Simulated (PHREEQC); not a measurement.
Solution (25 °C): 0.016 mol NH4HS, 0.0068 mol NaHCO3 and 0.022 mol NaAsO2 per kg of water. Closed to the air; pH follows from the charge balance.

Model: ion-association model, wateq4f.dat, run in PHREEQC.

Precipitation was switched off in this run.

Problem. Order these C species by the share of C that they hold, largest first: NaCO3-, HCO3-, NaHCO3, CO3-2.

Solution. HCO3- (48 %), CO3-2 (40 %), NaCO3- (11 %), NaHCO3 (0.54 %)

The pH is 10.04 and the ionic strength 0.0333 mol/kgw. The polysulfide entries of wateq4f.dat were taken out for this run.
